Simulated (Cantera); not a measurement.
An isothermal, constant-pressure homogeneous reactor starts with C2H4 : O2 : N2 = 0.02 : 0.013 : 1 (molar parts), equivalence ratio 4.6, at 1400 K and 10.0 bar. Integrator tolerance rtol = 1e-08.

Cantera simulation using GRI-Mech 3.0 (53 species, 325 reactions); the numbers are that mechanism's predictions, not measurements. GRI-Mech 3.0 was tuned for natural gas; its chemistry of ethylene as a main component is partial and can be far from experiment. GRI-Mech 3.0 stops at C3 and has no aromatics, soot or wall deposition, so with more carbon than oxygen in the feed, carbon stays in small species such as C2H2 where larger ones or solid carbon would form.

Task: What does this change do: temperature 1400 to 1575 K?

Result: 
| quantity | before | after |
|---|---|---|
| x(C2H4) at 60.0 s | 0.000839 (gas-phase equilibrium 0.000104) | 0.000223 (gas-phase equilibrium 2.17e-5) |
| x(O2) at 60.0 s | <1e-12 (gas-phase equilibrium <1e-12) | <1e-12 (gas-phase equilibrium <1e-12) |
| x(CH2) at 60.0 s | 1.58e-11 (gas-phase equilibrium 3.32e-12) | 1.61e-10 (gas-phase equilibrium 5.01e-11) |
| x(HO2) at 60.0 s | <1e-12 (gas-phase equilibrium <1e-12) | <1e-12 (gas-phase equilibrium <1e-12) |
| x(CO2) at 60.0 s | 0.00160 (gas-phase equilibrium 1.22e-7) | 1.37e-6 (gas-phase equilibrium 7.29e-8) |
| x(OH) at 60.0 s | 7.66e-10 (gas-phase equilibrium <1e-12) | 1.31e-11 (gas-phase equilibrium <1e-12) |

Task: What does this change do: temperature 1400 to 1275 K?

Result: 
```json
[
 {"quantity": "x(C2H4) at 60.0 s", "before": "0.000839 (gas-phase equilibrium 0.000104)", "after": "0.00173 (gas-phase equilibrium 0.000187)"},
 {"quantity": "x(O2) at 60.0 s", "before": "<1e-12 (gas-phase equilibrium <1e-12)", "after": "<1e-12 (gas-phase equilibrium <1e-12)"},
 {"quantity": "x(CH2) at 60.0 s", "before": "1.58e-11 (gas-phase equilibrium 3.32e-12)", "after": "1.41e-12 (gas-phase equilibrium <1e-12)"},
 {"quantity": "x(HO2) at 60.0 s", "before": "<1e-12 (gas-phase equilibrium <1e-12)", "after": "<1e-12 (gas-phase equilibrium <1e-12)"},
 {"quantity": "x(CO2) at 60.0 s", "before": "0.00160 (gas-phase equilibrium 1.22e-7)", "after": "0.00306 (gas-phase equilibrium 2.50e-7)"},
 {"quantity": "x(OH) at 60.0 s", "before": "7.66e-10 (gas-phase equilibrium <1e-12)", "after": "1.29e-10 (gas-phase equilibrium <1e-12)"}
]
```
